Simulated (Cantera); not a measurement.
What does this Cantera script print?

```python
import numpy as np
import cantera as ct

gas_names = [...]  # 136 gases of nasa_gas.yaml made of C, H, N, O
cond_names = """
    C(gr) C6H6(L) C7H8(L) C8H18(L),n-octa H2O(s) H2O(L)
""".split()


# ... load() reads the species with a 1 bar reference pressure and builds the phases ...
atoms = {
    'CH3OH': {'C': 1, 'H': 4, 'O': 1},
    'NH3': {'N': 1, 'H': 3},
    'H2': {'H': 2},
}
top_T = {'C(gr)': 4500}  # K; cautious upper limits of use, not melting points


# ... equilibrate(T, P, feed) seeds the gas with the atoms and calls Mixture.equilibrate('TP', solver="vcs", rtol=1e-11, max_steps=5000) ...
results = []
feed = {'CH3OH': 1, 'NH3': 1.6, 'H2': 1.6}  # mol
T = 1898  # K
P = 9900  # Pa
mix = equilibrate(T, P, feed)
results.append((T, P, feed, dict(zip(mix.species_names, mix.species_moles))))
x = sorted(zip(gas.X, gas.species_names), reverse=True)
print(f"T = {T:g} K  P = {P:g} Pa  gas = {mix.phase_moles(0):.4g} mol")
print("   x: " + "  ".join(f"{s} {v:.3e}" for v, s in x if v > 1e-05))
print("   condensed (mol): " + ("  ".join(f"{mix.phase(i).name} {mix.phase_moles(i):.4g}"
      for i in range(1, mix.n_phases) if mix.phase_moles(i) > 1e-12) or "none"))
```

Output:

```
T = 1898 K  P = 9900 Pa  gas = 7.808 mol
   x: H2 7.673e-01  CO 1.280e-01  N2 1.024e-01  H 2.176e-03  H2O 6.965e-05  HCN 6.801e-05
   condensed (mol): none
```

Equilibrium computed with Cantera from the NASA thermochemical tables; the gas is ideal and each condensed phase is pure.
